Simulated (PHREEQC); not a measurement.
0.012 mol of Pyrite (FeS2) reacts with 1 kg of water at 25 °C by the database's rate law, with log area 1.4 (m² per mol), exponents 0.67, 0.5 (O2) and -0.11 (H+). Oxygen is held at 0.21 atm. The system is closed to CO2. Only these solids could form: Fe(OH)3(a).

Equilibrium calculation in PHREEQC: ion-association model, phreeqc.dat.

**Question.** Predict pH, dissolved Fe (mol/kgw), dissolved S (mol/kgw) at time (s) = 63400, 4000000.

**Answer.** 
```
time (s)    pH  dissolved Fe (mol/kgw)  dissolved S (mol/kgw)
--------  ----  ----------------------  ---------------------
63400     4.62                 4.33e-6                1.44e-5
4000000   3.24                0.000310               0.000619
```
